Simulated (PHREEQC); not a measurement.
Predominance of Mn at 25 °C: total Mn 7e-06 mol/kgw, S(6) 0.021, in an inert sodium salt; pH is set by adding NaOH or an inert acid, and the ionic strength runs from 0.080 to 0.50 mol/kgw over the map. No CO2 enters from the air. The second axis is log10 of total C(4) in mol/kgw; Mn is present as Mn(2), closed to oxygen. Only these solids could form: Rhodochrosite, Pyrochroite.  Each point names the form that holds most of the Mn.

Model: ion-association model, wateq4f.dat, run in PHREEQC.

```
log total C(4) | pH from 1 to 9 in steps of 0.67
    -1 | 1111111132222
 -1.42 | 1111111111222
 -1.83 | 1111111111222
 -2.25 | 1111111111222
 -2.67 | 1111111111122
 -3.08 | 1111111111112
  -3.5 | 1111111111112
 -3.92 | 1111111111111
 -4.33 | 1111111111111
 -4.75 | 1111111111111
 -5.17 | 1111111111111
 -5.58 | 1111111111111
    -6 | 1111111111111
```

Key: 1 = Mn+2, 2 = Rhodochrosite (solid), 3 = MnHCO3+.

Phases and species missing from the database can't appear, and slow reactions may keep a real system off this map.
